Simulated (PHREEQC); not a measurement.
**Metal-bearing waste water: speciation**

Solution (20 °C): 0.0029 mol Pb(NO3)2, 0.023 mol NiCl2, 0.064 mol NaH2PO4 and 0.17 mol NaCl per kg of water. Closed to the air; pH follows from the charge balance.

All values are PHREEQC results (ion-association model, wateq4f.dat), not measurements.

This is a speciation only: nothing precipitates in the calculation.

### Question
Estimate the pH, ionic strength.

### Answer
pH 4.39; ionic strength 0.299 mol/kgw.

### Question
In which forms is Ni present?

### Answer
Ni+2 84 %, NiCl+ 12 %, NiCl2 4.3 % of the Ni.

The solution is supersaturated, for example in Clpyromorphite, Hxypyromorphite, so a real one may precipitate; this is no full list. H3PO4, which wateq4f.dat lacks, is added to it with the constant of phreeqc.dat. The database has no phosphate complexes of Pb, Ni.
